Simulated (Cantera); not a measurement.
A freely propagating, adiabatic, planar premixed flame of C₂H₆ : O₂ : N₂ = 1 : 4.73 : 13.2 (molar parts), unburnt at 598 K and 3.90 bar; multicomponent+Soret transport, grid criteria slope 0.08 and curve 0.16, no radiation.

Model: GRI-Mech 3.0 (53 species, 325 reactions), integrated in Cantera. Burning velocities carry a grid error of a few per cent, more on coarse grids.

x: mole fraction of selected species; z is measured from the peak of heat release.

```csv
z (mm),T (K),u (m/s),x C₂H₆,x O₂,x C₂H,x CO,x H₂,x C₂H₄
-0.246,598,1.18,0.0528,0.250,<1e-8,8.66e-6,0.000522,[?]
-0.164,600,1.19,0.0528,0.249,<1e-8,6.43e-5,0.00124,[?]
-0.123,608,1.20,0.0527,0.249,<1e-8,0.000287,0.00211,[?]
-0.0821,658,1.31,0.0518,0.244,<1e-8,0.00191,0.00386,[?]
-0.0411,988,2.00,0.0394,0.210,<1e-8,0.0142,0.00754,[?]
-0.0205,1385,2.86,0.0181,0.168,1.43e-8,0.0318,0.0102,[?]
0,1796,3.76,0.00143,0.119,9.93e-7,0.0511,0.0106,[?]
0.0205,1987,4.17,6.10e-6,0.0908,7.41e-7,0.0494,0.00742,[?]
0.0411,2066,4.32,<1e-8,0.0800,4.20e-8,0.0385,0.00561,[?]
0.0821,2166,4.49,<1e-8,0.0722,<1e-8,0.0249,0.00470,<1e-8
0.164,2275,4.68,<1e-8,0.0673,<1e-8,0.0150,0.00355,<1e-8
0.328,2362,4.83,<1e-8,0.0645,<1e-8,0.00907,0.00219,<1e-8
0.657,2406,4.91,<1e-8,0.0632,<1e-8,0.00586,0.00145,<1e-8
```

Complete the blanks.


- -0.246, x C₂H₄: 7.28e-7
- -0.164, x C₂H₄: 6.85e-6
- -0.123, x C₂H₄: 3.81e-5
- -0.0821, x C₂H₄: 0.000353
- -0.0411, x C₂H₄: 0.00353
- -0.0205, x C₂H₄: 0.00628
- 0, x C₂H₄: 0.00305
- 0.0205, x C₂H₄: 0.000178
- 0.0411, x C₂H₄: 3.65e-6
